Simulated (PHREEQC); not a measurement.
**Silver or lead bath: an equilibrium model**

A solution holds 0.00011 mol/kgw PbCl2, 0.02 mol/kgw NaCl and 0.096 mol/kgw Zn(NO3)2, at 25 °C. Closed to the air; pH follows from the charge balance.

The numbers come from PHREEQC with the ion-association model, phreeqc.dat.

Q: Give the saturation index SI = log(IAP/K) of Pb(OH)2 (Pb(OH)2), Halite (NaCl), Zn(OH)2(e) (Zn(OH)2), before anything precipitates. Which could form?

A: Pb(OH)2 -2.50; Halite -5.29; Zn(OH)2(e) -2.68. All of them are undersaturated. (pH 5.22.)

A positive SI says that a solid can form, not how fast.
